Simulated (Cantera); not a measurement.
What does this Cantera script print?

```python
import numpy as np
import cantera as ct

gas = ct.Solution("gri30.yaml")
gas.TPX = 1450, 500000, {'C2H6': 0.016, 'O2': 0.014, 'N2': 1}
inlet = ct.Reservoir(gas, clone=True)

reactor = ct.IdealGasConstPressureReactor(gas, energy="off", clone=False)
exhaust = ct.Reservoir(gas, clone=True)
tau = [1, 0.49, 0.23, 0.11, 0.051, 0.024, 0.011, 0.0054, 0.0025, 0.0012, 0.00056][0]
for a, b in ((inlet, reactor), (reactor, exhaust)):
    ct.MassFlowController(a, b, mdot=lambda t: reactor.mass / tau)
net = ct.ReactorNet([reactor])
show = ['C2H6', 'O2', 'NO2', 'H2', 'H2O', 'N2O']

rows = []
print(f"{'tau/s':>10s}{'T/K':>9s}" + "".join(f"{s:>11s}" for s in show))
for tau in [1, 0.49, 0.23, 0.11, 0.051, 0.024, 0.011, 0.0054, 0.0025, 0.0012, 0.00056]:
    net.initial_time = 0.0
    net.advance(30 * tau)
    before = gas.X
    net.advance(40 * tau)
    drift = np.max(np.abs(gas.X - before) / (gas.X + 1e-9))
    rows.append([gas.T, *gas[show].X, drift])
    print(f"{tau:10.3e}{gas.T:9.1f}" + "".join(f"{x:11.3e}" for x in gas[show].X))
```

Result:

```
     tau/s      T/K       C2H6         O2        NO2         H2        H2O        N2O
 1.000e+00   1450.0  2.736e-05  2.045e-04  8.081e-13  1.838e-02  1.053e-02  9.256e-10
 4.900e-01   1450.0  4.170e-05  2.949e-04  1.527e-12  1.869e-02  1.054e-02  1.490e-09
 2.300e-01   1450.0  6.380e-05  4.213e-04  2.809e-12  1.913e-02  1.048e-02  2.336e-09
 1.100e-01   1450.0  9.560e-05  5.864e-04  4.899e-12  1.953e-02  1.036e-02  3.436e-09
 5.100e-02   1450.0  1.456e-04  8.198e-04  8.542e-12  1.981e-02  1.015e-02  4.894e-09
 2.400e-02   1450.0  2.216e-04  1.135e-03  1.450e-11  1.989e-02  9.838e-03  6.651e-09
 1.100e-02   1450.0  3.473e-04  1.588e-03  2.466e-11  1.969e-02  9.392e-03  8.815e-09
 5.400e-03   1450.0  5.319e-04  2.162e-03  3.932e-11  1.918e-02  8.858e-03  1.101e-08
 2.500e-03   1450.0  8.594e-04  3.029e-03  6.331e-11  1.818e-02  8.131e-03  1.330e-08
 1.200e-03   1450.0  1.380e-03  4.189e-03  9.460e-11  1.670e-02  7.263e-03  1.469e-08
 5.600e-04   1450.0  2.292e-03  5.860e-03  1.271e-10  1.453e-02  6.110e-03  1.436e-08
```

Detailed kinetics in Cantera: GRI-Mech 3.0 (53 species, 325 reactions).
